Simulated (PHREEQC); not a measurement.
PHREEQC input (ion-association model, phreeqc.dat):

```
SOLUTION 1
  temp 20
  units mmol/kgw
  pH 7 charge
  S(6) 0.48
  Cu(2) 0.48
END
```

Output (species under 1e-12 mol/kgw left out):

```
Initial solution 1.

-----------------------------Solution composition------------------------------

	Elements           Molality       Moles

	Cu(2)             4.800e-04   4.800e-04
	S(6)              4.800e-04   4.800e-04

----------------------------Description of solution----------------------------

                                       pH  =   5.487      Charge balance
                                       pe  =   4.000
    Specific Conductance (µS/cm,  20°C)  = 102
                        Density (g/cm³)  =   0.99828
                               Volume (L)  =   1.00180
                        Activity of water  =   1.000
                 Ionic strength (mol/kgw)  =   1.807e-03
                       Mass of water (kg)  =   1.000e+00
                 Total alkalinity (eq/kg)  =   3.480e-15
                       Temperature (°C)  =  20.00
                  Electrical balance (eq)  =   4.275e-15
 Percent error, 100*(Cat-|An|)/(Cat+|An|)  =   0.00
                               Iterations  =   9
                                  Total H  = 1.110124e+02
                                  Total O  = 5.550814e+01

----------------------------Distribution of species----------------------------

                                               Log       Log       Log    mole V
   Species          Molality    Activity  Molality  Activity     Gamma  cm³/mol

   H+              3.406e-06   3.260e-06    -5.468    -5.487    -0.019      0.00
   OH-             2.202e-09   2.100e-09    -8.657    -8.678    -0.020     -4.32
   H2O             5.551e+01   1.000e+00     1.744    -0.000     0.000     18.05
Cu(2)         4.800e-04
   Cu+2            4.495e-04   3.744e-04    -3.347    -3.427    -0.079    -26.53
   CuSO4           2.772e-05   2.773e-05    -4.557    -4.557     0.000     12.42
   CuOH+           1.204e-06   1.149e-06    -5.919    -5.940    -0.020     (0)
   Cu(OH)2         7.359e-07   7.362e-07    -6.133    -6.133     0.000     (0)
   Cu2(OH)2+2      4.203e-07   3.485e-07    -6.376    -6.458    -0.081     (0)
S(6)          4.800e-04
   SO4-2           4.522e-04   3.757e-04    -3.345    -3.425    -0.080     13.84
   CuSO4           2.772e-05   2.773e-05    -4.557    -4.557     0.000     12.42
   HSO4-           1.121e-07   1.070e-07    -6.950    -6.971    -0.020     39.92

------------------------------Saturation indices-------------------------------

  Phase               SI** log IAP   log K(293 K,   1 atm)

  H2(g)           -19.01    -22.10   -3.09  H2
  H2O(g)           -1.63     -0.00    1.63  H2O
  O2(g)           -46.96    -49.82   -2.85  O2

**For a gas, SI = log10(fugacity). Fugacity = pressure * phi / 1 atm.
  For ideal gases, phi = 1.
```

This is a speciation only: nothing precipitates in the calculation. Complexes and solids missing from the database can't appear. Rows of some solids may be left out of the saturation table. The pe isn't typed and stays at its default of 4, so the indices of metals, sulfur and redox gases mean little.
